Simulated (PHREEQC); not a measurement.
PHREEQC input (ion-association model, wateq4f.dat):

```
SOLUTION 1
  temp 75
  units mg/L
  pH 2.78
  pe 9.6
  Na 33.5
  K 0.0397
  Ca 304
  Mg 28.8
  Cl 672
  S(6) 729 as SO4
  Cu(2) 12.8
  Pb 3.66
END
```

Output:

```
Initial solution 1.

-----------------------------Solution composition------------------------------

	Elements           Molality       Moles

	Ca                7.598e-03   7.598e-03
	Cl                1.899e-02   1.899e-02
	Cu(2)             2.018e-04   2.018e-04
	K                 1.017e-06   1.017e-06
	Mg                1.187e-03   1.187e-03
	Na                1.460e-03   1.460e-03
	Pb                1.770e-05   1.770e-05
	S(6)              7.602e-03   7.602e-03

----------------------------Description of solution----------------------------

                                       pH  =   2.780
                                       pe  =   9.600
                        Activity of water  =   0.999
                 Ionic strength (mol/kgw)  =   3.343e-02
                       Mass of water (kg)  =   1.000e+00
                 Total alkalinity (eq/kg)  =  -3.320e-03
                       Temperature (°C)  =  75.00
                  Electrical balance (eq)  =  -1.140e-02
 Percent error, 100*(Cat-|An|)/(Cat+|An|)  = -25.16
                               Iterations  =   5
                                  Total H  = 1.110158e+02
                                  Total O  = 5.553663e+01

----------------------------Distribution of species----------------------------

                                               Log       Log       Log    mole V
   Species          Molality    Activity  Molality  Activity     Gamma  cm³/mol

   H+              1.934e-03   1.660e-03    -2.714    -2.780    -0.066      0.00
   OH-             1.429e-10   1.175e-10    -9.845    -9.930    -0.085     (0)
   H2O             5.551e+01   9.994e-01     1.744    -0.000     0.000     18.48
Ca            7.598e-03
   Ca+2            5.897e-03   2.888e-03    -2.229    -2.539    -0.310     (0)
   CaSO4           1.654e-03   1.667e-03    -2.781    -2.778     0.003     (0)
   CaHSO4+         4.662e-05   3.863e-05    -4.331    -4.413    -0.082     (0)
   CaOH+           3.433e-13   2.886e-13   -12.464   -12.540    -0.075     (0)
Cl            1.899e-02
   Cl-             1.895e-02   1.561e-02    -1.722    -1.807    -0.084     (0)
   CuCl+           2.832e-05   2.340e-05    -4.548    -4.631    -0.083     (0)
   PbCl+           7.085e-06   5.871e-06    -5.150    -5.231    -0.082     (0)
   CuCl2           3.092e-07   3.116e-07    -6.510    -6.506     0.003     (0)
   PbCl2           6.476e-08   6.526e-08    -7.189    -7.185     0.003     (0)
   PbCl3-          1.271e-09   1.054e-09    -8.896    -8.977    -0.082     (0)
   CuCl3-          4.458e-11   3.684e-11   -10.351   -10.434    -0.083     (0)
   PbCl4-2         2.320e-11   1.094e-11   -10.635   -10.961    -0.326     (0)
   CuCl4-2         1.606e-14   7.765e-15   -13.794   -14.110    -0.316     (0)
Cu(2)         2.018e-04
   Cu+2            1.370e-04   6.845e-05    -3.863    -4.165    -0.301     (0)
   CuSO4           3.615e-05   3.643e-05    -4.442    -4.439     0.003     (0)
   CuCl+           2.832e-05   2.340e-05    -4.548    -4.631    -0.083     (0)
   CuCl2           3.092e-07   3.116e-07    -6.510    -6.506     0.003     (0)
   CuOH+           4.988e-10   4.122e-10    -9.302    -9.385    -0.083     (0)
   CuCl3-          4.458e-11   3.684e-11   -10.351   -10.434    -0.083     (0)
   Cu2(OH)2+2      1.107e-11   5.219e-12   -10.956   -11.282    -0.326     (0)
   Cu(OH)2         5.146e-13   5.186e-13   -12.288   -12.285     0.003     (0)
   CuCl4-2         1.606e-14   7.765e-15   -13.794   -14.110    -0.316     (0)
   Cu(OH)3-        2.271e-23   1.882e-23   -22.644   -22.725    -0.082     (0)
   Cu(OH)4-2       4.794e-33   2.261e-33   -32.319   -32.646    -0.326     (0)
H(0)          1.594e-28
   H2              7.971e-29   8.032e-29   -28.099   -28.095     0.003     (0)
K             1.017e-06
   K+              9.891e-07   8.144e-07    -6.005    -6.089    -0.084     (0)
   KSO4-           2.800e-08   2.343e-08    -7.553    -7.630    -0.077     (0)
Mg            1.187e-03
   Mg+2            7.069e-04   3.530e-04    -3.151    -3.452    -0.302     (0)
   MgSO4           4.798e-04   4.835e-04    -3.319    -3.316     0.003     (0)
   MgOH+           4.369e-11   3.687e-11   -10.360   -10.433    -0.074     (0)
Na            1.460e-03
   Na+             1.442e-03   1.198e-03    -2.841    -2.921    -0.080     (0)
   NaSO4-          1.826e-05   1.528e-05    -4.738    -4.816    -0.077     (0)
O(0)          8.439e-23
   O2              4.219e-23   4.252e-23   -22.375   -22.371     0.003     (0)
Pb            1.770e-05
   PbCl+           7.085e-06   5.871e-06    -5.150    -5.231    -0.082     (0)
   Pb+2            6.931e-06   3.269e-06    -5.159    -5.486    -0.326     (0)
   PbSO4           3.538e-06   3.565e-06    -5.451    -5.448     0.003     (0)
   Pb(SO4)2-2      7.694e-08   3.629e-08    -7.114    -7.440    -0.326     (0)
   PbCl2           6.476e-08   6.526e-08    -7.189    -7.185     0.003     (0)
   PbCl3-          1.271e-09   1.054e-09    -8.896    -8.977    -0.082     (0)
   PbOH+           4.631e-11   3.838e-11   -10.334   -10.416    -0.082     (0)
   PbCl4-2         2.320e-11   1.094e-11   -10.635   -10.961    -0.326     (0)
   Pb2OH+3         1.524e-14   2.809e-15   -13.817   -14.551    -0.734     (0)
   Pb(OH)2         8.923e-18   8.992e-18   -17.049   -17.046     0.003     (0)
   Pb(OH)3-        7.502e-26   6.217e-26   -25.125   -25.206    -0.082     (0)
   Pb3(OH)4+2      7.909e-27   3.730e-27   -26.102   -26.428    -0.326     (0)
   Pb(OH)4-2       1.818e-34   8.576e-35   -33.740   -34.067    -0.326     (0)
S(6)          7.602e-03
   SO4-2           4.023e-03   1.939e-03    -2.395    -2.712    -0.317     (0)
   CaSO4           1.654e-03   1.667e-03    -2.781    -2.778     0.003     (0)
   HSO4-           1.340e-03   1.113e-03    -2.873    -2.954    -0.081     (0)
   MgSO4           4.798e-04   4.835e-04    -3.319    -3.316     0.003     (0)
   CaHSO4+         4.662e-05   3.863e-05    -4.331    -4.413    -0.082     (0)
   CuSO4           3.615e-05   3.643e-05    -4.442    -4.439     0.003     (0)
   NaSO4-          1.826e-05   1.528e-05    -4.738    -4.816    -0.077     (0)
   PbSO4           3.538e-06   3.565e-06    -5.451    -5.448     0.003     (0)
   Pb(SO4)2-2      7.694e-08   3.629e-08    -7.114    -7.440    -0.326     (0)
   KSO4-           2.800e-08   2.343e-08    -7.553    -7.630    -0.077     (0)

------------------------------Saturation indices-------------------------------

  Phase               SI** log IAP   log K(348 K,   1 atm)

  Anglesite        -0.63     -8.20   -7.56  PbSO4
  Antlerite       -12.38     -4.09    8.29  Cu3(OH)4SO4
  Atacamite        -7.17     -1.80    5.37  Cu2(OH)3Cl
  Brochantite     -18.03     -2.69   15.34  Cu4(OH)6SO4
  Brucite         -11.88      2.11   13.99  Mg(OH)2
  Chalcanthite     -4.39     -6.88   -2.49  CuSO4:5H2O
  Cotunnite        -4.92     -9.10   -4.18  PbCl2
  Cu(OH)2          -5.64      1.39    7.03  Cu(OH)2
  CuOCuSO4        -13.27     -5.48    7.79  CuO:CuSO4
  CuSO4            -7.98     -6.88    1.10  CuSO4
  Epsomite         -4.32     -6.17   -1.84  MgSO4:7H2O
  Gypsum           -0.54     -5.25   -4.72  CaSO4:2H2O
  H2(g)           -24.76    -28.10   -3.34  H2
  H2O(g)           -0.40     -0.00    0.40  H2O
  Halite           -6.41     -4.73    1.68  NaCl
  Langite         -15.31     -2.69   12.62  Cu4(OH)6SO4:H2O
  Larnakite        -7.17     -8.12   -0.96  PbO:PbSO4
  Litharge        -10.92      0.07   11.00  PbO
  Massicot        -11.07      0.07   11.14  PbO
  Melanothallite  -10.21     -7.78    2.43  CuCl2
  Minium          -37.89     24.98   62.87  Pb3O4
  Mirabilite       -9.44     -8.56    0.88  Na2SO4:10H2O
  O2(g)           -19.27    -22.37   -3.10  O2
  Pb(OH)2          -6.60      0.07    6.68  Pb(OH)2
  Pb2O(OH)2       -26.05      0.15   26.20  PbO:Pb(OH)2
  Pb2O3           -36.13     24.91   61.04  Pb2O3
  Pb3O2SO4        -16.27     -8.05    8.22  PbSO4:2PbO
  Pb4(OH)6SO4     -29.08     -7.98   21.10  Pb4(OH)6SO4
  Pb4O3SO4        -26.38     -7.98   18.41  PbSO4:3PbO
  PbMetal         -29.00    -24.69    4.31  Pb
  PbO:0.3H2O      -12.91      0.07   12.98  PbO:0.33H2O
  Plattnerite     -17.02     24.83   41.85  PbO2
  Portlandite     -16.52      3.02   19.54  Ca(OH)2
  Tenorite         -4.62      1.40    6.02  CuO
  Thenardite       -8.32     -8.56   -0.24  Na2SO4

**For a gas, SI = log10(fugacity). Fugacity = pressure * phi / 1 atm.
  For ideal gases, phi = 1.
```

Precipitation was switched off in this run. Species that the database lacks are ignored. At this temperature some constants are extrapolated from 25 °C, and those without enthalpy data are left unchanged. Rows of some solids may be left out of the saturation table. Solids whose constants lack an enthalpy keep their 25 °C log K in the table.
